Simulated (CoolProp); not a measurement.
A single-stage vapour-compression cycle with the fluid: evaporating at 202.15 K (dew point), condensing at 242.15 K (bubble point), superheat 5 K, subcooling 5 K, compressor efficiency 0.85, no pressure losses. The same conditions are run with several fluids, on thermodynamics alone (safety and materials aside).

Computed with CoolProp (reference Helmholtz-energy equation of state of each fluid (hydrogen chloride: Thol 2018; carbonyl sulfide: Lemmon 2006; R22: Kamei 1995; CH2F2 (R32): Tillner-Roth 1997; R1234yf: Lemmon 2022; nitrous oxide: Lemmon 2006)).

| fluid | cooling COP | pressure ratio | discharge temperature (K) | refrigerating effect (kJ/kg) | volumetric capacity (kJ/m³) |
|---|---|---|---|---|---|
| hydrogen chloride | 3.47 | … | 344.2 | 373 | 1740 |
| carbonyl sulfide | … | 6.61 | 327.0 | 284 | 346 |
| R22 | 3.72 | 8.18 | 306.6 | 217 | 211 |
| CH2F2 (R32) | 3.58 | 7.74 | 332.7 | 350 | 365 |
| R1234yf | 3.80 | 9.10 | 265.7 | 164 | 114 |
| nitrous oxide | 3.51 | 4.91 | … | 295 | 2050 |

### Question
Some entries are withheld; supply them.

### Answer

- hydrogen chloride, pressure ratio: 4.95
- carbonyl sulfide, cooling COP: 3.66
- nitrous oxide, discharge temperature (K): 314.4
